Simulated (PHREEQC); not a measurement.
PHREEQC input (ion-association model, wateq4f.dat):

```
SOLUTION 1
  temp 25
  units mol/kgw
  pH 7 charge
  Cl 0.282
  Na 0.28
  Rb 0.002
END
```

Output (species under 1e-12 mol/kgw left out):

```
Initial solution 1.

-----------------------------Solution composition------------------------------

	Elements           Molality       Moles

	Cl                2.820e-01   2.820e-01
	Na                2.800e-01   2.800e-01
	Rb                2.000e-03   2.000e-03

----------------------------Description of solution----------------------------

                                       pH  =   6.970      Charge balance
                                       pe  =   4.000
                        Activity of water  =   0.990
                 Ionic strength (mol/kgw)  =   2.820e-01
                       Mass of water (kg)  =   1.000e+00
                 Total alkalinity (eq/kg)  =   5.006e-17
                       Temperature (°C)  =  25.00
                  Electrical balance (eq)  =  -1.328e-11
 Percent error, 100*(Cat-|An|)/(Cat+|An|)  =  -0.00
                               Iterations  =   4
                                  Total H  = 1.110124e+02
                                  Total O  = 5.550622e+01

----------------------------Distribution of species----------------------------

                                               Log       Log       Log    mole V
   Species          Molality    Activity  Molality  Activity     Gamma  cm³/mol

   OH-             1.364e-07   9.263e-08    -6.865    -7.033    -0.168     (0)
   H+              1.364e-07   1.070e-07    -6.865    -6.970    -0.105      0.00
   H2O             5.551e+01   9.904e-01     1.744    -0.004     0.000     18.07
Cl            2.820e-01
   Cl-             2.820e-01   1.933e-01    -0.550    -0.714    -0.164     (0)
Na            2.800e-01
   Na+             2.800e-01   2.036e-01    -0.553    -0.691    -0.138     (0)
Rb            2.000e-03
   Rb+             2.000e-03   1.470e-03    -2.699    -2.833    -0.134     (0)

------------------------------Saturation indices-------------------------------

  Phase               SI** log IAP   log K(298 K,   1 atm)

  H2(g)           -21.94    -25.09   -3.15  H2
  H2O(g)           -1.51     -0.00    1.51  H2O
  Halite           -2.99     -1.40    1.58  NaCl
  O2(g)           -39.31    -42.21   -2.89  O2

**For a gas, SI = log10(fugacity). Fugacity = pressure * phi / 1 atm.
  For ideal gases, phi = 1.
```

No solid was allowed to form. Rows of some solids may be left out of the saturation table. The pe isn't typed and stays at its default of 4, so the indices of metals, sulfur and redox gases mean little.
